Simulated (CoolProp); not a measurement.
The fluid at 298.15 K and 1.15 MPa (liquid) is heated at constant pressure to 497.4 K. The same conditions are run with several fluids, on thermodynamics alone (safety and materials aside).

The numbers come from the reference Helmholtz-energy equation of state of each fluid (1-butene: Lemmon 2005; acetone: Lemmon 2006; n-pentane: Thol 2019; isopentane: Lemmon 2006; cyclohexane: Zhou 2014) in CoolProp.

```csv
fluid,heat (kJ/kg),final density (kg/m³)
1-butene,739,16.6
acetone,824,18.2
n-pentane,767,22.4
isopentane,750,22.2
cyclohexane,720,27.7
```
